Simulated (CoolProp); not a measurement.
CHF3 (R23) at 470 K and 0.826 MPa is throttled through a valve to 0.523 MPa with no heat exchange. Each further row changes one setting.

The numbers come from the reference Helmholtz-energy equation of state, Penoncello 2003 in CoolProp.

```csv
case,temperature change (K),final density (kg/m³)
as stated,?,?
outlet pressure 0.157 MPa,?,?
outlet pressure 0.68 MPa,?,12.3
```

Fill in the missing entries.


- as stated, temperature change (K): -1.1
- as stated, final density (kg/m³): 9.46
- outlet pressure 0.157 MPa, temperature change (K): -2.4
- outlet pressure 0.157 MPa, final density (kg/m³): 2.83
- outlet pressure 0.68 MPa, temperature change (K): -0.5
